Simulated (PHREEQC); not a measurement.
Make-up at 85 °C: 0.0073 mol PbCl2, 0.001 mol HNO3 and 0.019 mol Zn(NO3)2 per kg of water. It is in equilibrium with CO2 at log p = -3.4 (atm). Otherwise closed; pH follows from the charge balance.

Computed with PHREEQC (ion-association model, phreeqc.dat).

Give the saturation index SI = log(IAP/K) of Cerussite (PbCO3), Pb(OH)2 (Pb(OH)2), before anything precipitates. Which could form?

Cerussite -5.92; Pb(OH)2 -3.08. All of them are undersaturated. (pH 3.08.)

Constants without temperature data keep their 25 °C values here.
